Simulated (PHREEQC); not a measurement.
PHREEQC input (ion-association model, phreeqc.dat):

```
SOLUTION 1
  temp 20
  units mg/L
  pH 2.74
  pe 11
  Na 63.2
  K 11.9
  Ca 70.4
  Mg 20.5
  Cl 67.1
  S(6) 507 as SO4
  Zn 0.306
  Sr 3.46
  Mn(2) 1.24
  Pb 2.28
  Fe(3) 11.8
  Cu(2) 5.38
END
```

Output (species under 1e-10 mol/kgw left out):

```
Initial solution 1.

-----------------------------Solution composition------------------------------

	Elements           Molality       Moles

	Ca                1.758e-03   1.758e-03
	Cl                1.894e-03   1.894e-03
	Cu(2)             8.473e-05   8.473e-05
	Fe(3)             2.115e-04   2.115e-04
	K                 3.046e-04   3.046e-04
	Mg                8.439e-04   8.439e-04
	Mn(2)             2.259e-05   2.259e-05
	Na                2.751e-03   2.751e-03
	Pb                1.101e-05   1.101e-05
	S(6)              5.282e-03   5.282e-03
	Sr                3.952e-05   3.952e-05
	Zn                4.685e-06   4.685e-06

----------------------------Description of solution----------------------------

                                       pH  =   2.740
                                       pe  =  11.000
    Specific Conductance (µS/cm,  20°C)  = 1510
                        Density (g/cm³)  =   0.99890
                               Volume (L)  =   1.00187
                        Activity of water  =   1.000
                 Ionic strength (mol/kgw)  =   1.628e-02
                       Mass of water (kg)  =   1.000e+00
                 Total alkalinity (eq/kg)  =  -2.868e-03
                       Temperature (°C)  =  20.00
                  Electrical balance (eq)  =  -7.936e-04
 Percent error, 100*(Cat-|An|)/(Cat+|An|)  =  -3.96
                               Iterations  =   7
                                  Total H  = 1.110149e+02
                                  Total O  = 5.552737e+01

----------------------------Distribution of species----------------------------

                                               Log       Log       Log    mole V
   Species          Molality    Activity  Molality  Activity     Gamma  cm³/mol

   H+              2.027e-03   1.820e-03    -2.693    -2.740    -0.047      0.00
   H2O             5.551e+01   9.998e-01     1.744    -0.000     0.000     18.05
Ca            1.758e-03
   Ca+2            1.394e-03   8.579e-04    -2.856    -3.067    -0.211    -17.93
   CaSO4           3.593e-04   3.607e-04    -3.445    -3.443     0.002      7.30
   CaHSO4+         4.569e-06   4.028e-06    -5.340    -5.395    -0.055     (0)
Cl            1.894e-03
   Cl-             1.893e-03   1.665e-03    -2.723    -2.779    -0.056     17.99
   FeCl+2          4.074e-07   2.492e-07    -6.390    -6.604    -0.214     (0)
   PbCl+           2.334e-07   2.057e-07    -6.632    -6.687    -0.055      7.82
   CuCl+           1.605e-07   1.413e-07    -6.794    -6.850    -0.055      2.11
   MnCl+           8.616e-08   7.620e-08    -7.065    -7.118    -0.053     -4.37
   ZnCl+           8.624e-09   7.593e-09    -8.064    -8.120    -0.055    -19.17
   FeCl2+          2.462e-09   2.177e-09    -8.609    -8.662    -0.053     (0)
   PbCl2           5.948e-10   5.971e-10    -9.226    -9.224     0.002     34.54
   CuCl2           1.192e-10   1.196e-10    -9.924    -9.922     0.002     24.79
Cu(2)         8.473e-05
   Cu+2            6.506e-05   4.045e-05    -4.187    -4.393    -0.206    -26.30
   CuSO4           1.951e-05   1.958e-05    -4.710    -4.708     0.002     12.42
   CuCl+           1.605e-07   1.413e-07    -6.794    -6.850    -0.055      2.11
   CuOH+           2.524e-10   2.222e-10    -9.598    -9.653    -0.055     (0)
   CuCl2           1.192e-10   1.196e-10    -9.924    -9.922     0.002     24.79
Fe(3)         2.115e-04
   FeSO4+          1.584e-04   1.401e-04    -3.800    -3.854    -0.053     (0)
   FeOH+2          2.503e-05   1.531e-05    -4.602    -4.815    -0.214     (0)
   Fe+3            1.538e-05   5.822e-06    -4.813    -5.235    -0.422     (0)
   Fe(SO4)2-       8.372e-06   7.380e-06    -5.077    -5.132    -0.055     (0)
   Fe(OH)2+        2.592e-06   2.296e-06    -5.586    -5.639    -0.053     (0)
   FeHSO4+2        1.137e-06   6.866e-07    -5.944    -6.163    -0.219     (0)
   FeCl+2          4.074e-07   2.492e-07    -6.390    -6.604    -0.214     (0)
   Fe2(OH)2+4      5.852e-08   7.782e-09    -7.233    -8.109    -0.876     (0)
   FeCl2+          2.462e-09   2.177e-09    -8.609    -8.662    -0.053     (0)
   Fe3(OH)4+5      1.396e-10   5.969e-12    -9.855   -11.224    -1.369     (0)
   Fe(OH)3         1.297e-10   1.302e-10    -9.887    -9.885     0.002     (0)
K             3.046e-04
   K+              2.999e-04   2.636e-04    -3.523    -3.579    -0.056      8.92
   KSO4-           4.699e-06   4.162e-06    -5.328    -5.381    -0.053     34.05
Mg            8.439e-04
   Mg+2            6.428e-04   3.995e-04    -3.192    -3.399    -0.207    -21.36
   MgSO4           2.010e-04   2.018e-04    -3.697    -3.695     0.002      5.63
Mn(2)         2.259e-05
   Mn+2            1.807e-05   1.123e-05    -4.743    -4.950    -0.206    -19.64
   MnSO4           4.436e-06   4.453e-06    -5.353    -5.351     0.002     24.92
   MnCl+           8.616e-08   7.620e-08    -7.065    -7.118    -0.053     -4.37
Na            2.751e-03
   Na+             2.719e-03   2.402e-03    -2.566    -2.619    -0.054     -1.62
   NaSO4-          3.232e-05   2.863e-05    -4.491    -4.543    -0.053     14.69
Pb            1.101e-05
   Pb+2            5.830e-06   3.521e-06    -5.234    -5.453    -0.219    -15.22
   PbSO4           4.845e-06   4.863e-06    -5.315    -5.313     0.002     (0)
   PbCl+           2.334e-07   2.057e-07    -6.632    -6.687    -0.055      7.82
   Pb(SO4)2-2      1.038e-07   6.268e-08    -6.984    -7.203    -0.219     (0)
   PbCl2           5.948e-10   5.971e-10    -9.226    -9.224     0.002     34.54
S(6)          5.282e-03
   SO4-2           4.022e-03   2.456e-03    -2.396    -2.610    -0.214     14.14
   HSO4-           4.430e-04   3.905e-04    -3.354    -3.408    -0.055     39.99
   CaSO4           3.593e-04   3.607e-04    -3.445    -3.443     0.002      7.30
   MgSO4           2.010e-04   2.018e-04    -3.697    -3.695     0.002      5.63
   FeSO4+          1.584e-04   1.401e-04    -3.800    -3.854    -0.053     (0)
   NaSO4-          3.232e-05   2.863e-05    -4.491    -4.543    -0.053     14.69
   CuSO4           1.951e-05   1.958e-05    -4.710    -4.708     0.002     12.42
   SrSO4           8.580e-06   8.612e-06    -5.067    -5.065     0.002     24.04
   Fe(SO4)2-       8.372e-06   7.380e-06    -5.077    -5.132    -0.055     (0)
   PbSO4           4.845e-06   4.863e-06    -5.315    -5.313     0.002     (0)
   KSO4-           4.699e-06   4.162e-06    -5.328    -5.381    -0.053     34.05
   CaHSO4+         4.569e-06   4.028e-06    -5.340    -5.395    -0.055     (0)
   MnSO4           4.436e-06   4.453e-06    -5.353    -5.351     0.002     24.92
   ZnSO4           1.169e-06   1.174e-06    -5.932    -5.930     0.002     22.58
   FeHSO4+2        1.137e-06   6.866e-07    -5.944    -6.163    -0.219     (0)
   Pb(SO4)2-2      1.038e-07   6.268e-08    -6.984    -7.203    -0.219     (0)
   Zn(SO4)2-2      4.036e-08   2.437e-08    -7.394    -7.613    -0.219    -17.18
Sr            3.952e-05
   Sr+2            3.094e-05   1.909e-05    -4.509    -4.719    -0.210    -17.41
   SrSO4           8.580e-06   8.612e-06    -5.067    -5.065     0.002     24.04
Zn            4.685e-06
   Zn+2            3.466e-06   2.120e-06    -5.460    -5.674    -0.214    -24.74
   ZnSO4           1.169e-06   1.174e-06    -5.932    -5.930     0.002     22.58
   Zn(SO4)2-2      4.036e-08   2.437e-08    -7.394    -7.613    -0.219    -17.18
   ZnCl+           8.624e-09   7.593e-09    -8.064    -8.120    -0.055    -19.17

------------------------------Saturation indices-------------------------------

  Phase               SI** log IAP   log K(293 K,   1 atm)

  Anglesite        -0.25     -8.06   -7.82  PbSO4
  Celestite        -0.70     -7.33   -6.63  SrSO4
  Fe(OH)3(a)       -1.91      2.98    4.89  Fe(OH)3
  Goethite          3.80      2.98   -0.82  FeOOH
  Gypsum           -1.10     -5.68   -4.58  CaSO4:2H2O
  H2(g)           -27.52    -30.61   -3.09  H2
  H2O(g)           -1.63     -0.00    1.63  H2O
  Halite           -6.96     -5.40    1.57  NaCl
  Hausmannite     -33.22     29.07   62.29  Mn3O4
  Hematite          9.59      5.97   -3.62  Fe2O3
  Jarosite-K        0.75     -8.06   -8.82  KFe3(SO4)2(OH)6
  Manganite       -11.07     14.27   25.34  MnOOH
  O2(g)           -29.95    -32.81   -2.85  O2
  Pb(OH)2          -8.30      0.03    8.32  Pb(OH)2
  Pyrochroite     -14.67      0.53   15.20  Mn(OH)2
  Pyrolusite      -14.18     28.01   42.19  MnO2:H2O
  Sylvite          -7.23     -6.36    0.87  KCl
  Zn(OH)2(e)      -11.69     -0.19   11.50  Zn(OH)2

**For a gas, SI = log10(fugacity). Fugacity = pressure * phi / 1 atm.
  For ideal gases, phi = 1.
```

This is a speciation only: nothing precipitates in the calculation. Examples of supersaturated solids here: Jarosite-K, Hematite (slow to form). Others may be too. Rows of some solids may be left out of the saturation table.
